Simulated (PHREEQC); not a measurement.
Part of a PHREEQC output (ion-association model, phreeqc.dat) (species under 1e-09 mol/kgw left out):

```
Initial solution 1.

-----------------------------Solution composition------------------------------

	Elements           Molality       Moles

	F                 1.610e-01   1.610e-01
	N(-3)             7.700e-02   7.700e-02

----------------------------Description of solution----------------------------

                                       pH  =   3.460      Charge balance
                                       pe  =   4.000
    Specific Conductance (µS/cm,  78°C)  = 18743
                        Density (g/cm³)  =   0.97498
                               Volume (L)  =   1.03031
                        Activity of water  =   0.996
                 Ionic strength (mol/kgw)  =   7.742e-02
                       Mass of water (kg)  =   1.000e+00
                 Total alkalinity (eq/kg)  =  -8.400e-02
                       Temperature (°C)  =  78.00
                  Electrical balance (eq)  =  -5.638e-13
 Percent error, 100*(Cat-|An|)/(Cat+|An|)  =  -0.00
                               Iterations  =   8
                                  Total H  = 1.114044e+02
                                  Total O  = 5.550622e+01

----------------------------Distribution of species----------------------------

                                               Log       Log       Log    mole V
   Species          Molality    Activity  Molality  Activity     Gamma  cm³/mol

   H+              4.224e-04   3.468e-04    -3.374    -3.460    -0.086      0.00
   H2O             5.551e+01   9.962e-01     1.744    -0.002     0.000     18.52
F             1.610e-01
   HF              6.638e-02   6.758e-02    -1.178    -1.170     0.008     13.87
   F-              6.022e-02   4.579e-02    -1.220    -1.339    -0.119     -2.19
   HF2-            1.720e-02   1.333e-02    -1.765    -1.875    -0.111     22.70
N(-3)         7.700e-02
   NH4+            7.700e-02   5.733e-02    -1.114    -1.242    -0.128     18.23
   NH3             2.173e-06   2.212e-06    -5.663    -5.655     0.008     24.42

------------------------------Saturation indices-------------------------------

  Phase               SI** log IAP   log K(351 K,   1 atm)

  H2(g)           -15.13    -18.26   -3.13  H2
  H2O(g)           -0.37     -0.00    0.37  H2O
  NH3(g)           -6.54     -5.66    0.89  NH3
  O2(g)           -38.23    -41.33   -3.10  O2

**For a gas, SI = log10(fugacity). Fugacity = pressure * phi / 1 atm.
  For ideal gases, phi = 1.
```

**Question.** What share of the F does its main species hold, and what mean charge does dissolved F carry?

**Answer.** HF holds 41 % of the F; over all its species the charge per F is -0.48.

No solid was allowed to form. Species that the database lacks are ignored. At this temperature some constants are extrapolated from 25 °C, and those without enthalpy data are left unchanged. Rows of some solids may be left out of the saturation table. The pe isn't typed and stays at its default of 4, so the indices of metals, sulfur and redox gases mean little. The printed conductance leaves out ions that have no diffusion coefficient in the database. Solids whose constants lack an enthalpy keep their 25 °C log K in the table.
